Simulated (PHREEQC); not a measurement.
Model water analysis in mg/kgw, 25 °C, pH 3.08, pe 9.2: Na 318; K 25.9; Ca 602; Mg 80.8; Cl 169; S(6) as SO4 2300; Pb 4.19; N(5) as NO3 1.23; Mn(2) 25.3; Li 0.114; Ba 2.75.

Valence states are taken as typed.

The numbers come from PHREEQC with the ion-association model, wateq4f.dat.

Each row changes one thing in this solution. Precipitation was switched off in this run.

```json
[
 {"case": "as made", "ionic strength (mol/kgw)": "0.0654", "SO4-2 (mol/kgw)": "0.0157", "Na+ (mol/kgw)": "0.0134", "Ca+2 (mol/kgw)": "0.00949", "CaSO4 (mol/kgw)": "0.00550", "Mg+2 (mol/kgw)": "0.00195", "SI of Gypsum (CaSO4:2H2O)": "+0.03", "SI of Anglesite (PbSO4)": "+0.10"},
 {"case": "all concentrations times 2 at the same typed pH", "ionic strength (mol/kgw)": "0.121", "SO4-2 (mol/kgw)": "0.0291", "Na+ (mol/kgw)": "0.0263", "Ca+2 (mol/kgw)": "0.0173", "CaSO4 (mol/kgw)": "0.0126", "Mg+2 (mol/kgw)": "0.00351", "SI of Gypsum (CaSO4:2H2O)": "+0.39", "SI of Anglesite (PbSO4)": "+0.42"},
 {"case": "K from 25.9 to 51.8 mg/kgw", "ionic strength (mol/kgw)": "0.0658", "SO4-2 (mol/kgw)": "0.0157", "Na+ (mol/kgw)": "0.0134", "Ca+2 (mol/kgw)": "0.00950", "CaSO4 (mol/kgw)": "0.00548", "Mg+2 (mol/kgw)": "0.00196", "SI of Gypsum (CaSO4:2H2O)": "+0.03", "SI of Anglesite (PbSO4)": "+0.10"},
 {"case": "temperature from 25 to 5 °C at the same typed pH", "ionic strength (mol/kgw)": "0.0690", "SO4-2 (mol/kgw)": "0.0167", "Na+ (mol/kgw)": "0.0134", "Ca+2 (mol/kgw)": "0.00991", "CaSO4 (mol/kgw)": "0.00509", "Mg+2 (mol/kgw)": "0.00231", "SI of Gypsum (CaSO4:2H2O)": "+0.10", "SI of Anglesite (PbSO4)": "+0.23"},
 {"case": "Cl from 169 to 84.5 mg/kgw", "ionic strength (mol/kgw)": "0.0641", "SO4-2 (mol/kgw)": "0.0157", "Na+ (mol/kgw)": "0.0134", "Ca+2 (mol/kgw)": "0.00946", "CaSO4 (mol/kgw)": "0.00553", "Mg+2 (mol/kgw)": "0.00195", "SI of Gypsum (CaSO4:2H2O)": "+0.03", "SI of Anglesite (PbSO4)": "+0.11"}
]
```

Some of these states are supersaturated (in Barite, Anglesite, for instance). At this temperature some constants are extrapolated from 25 °C, and those without enthalpy data are left unchanged.
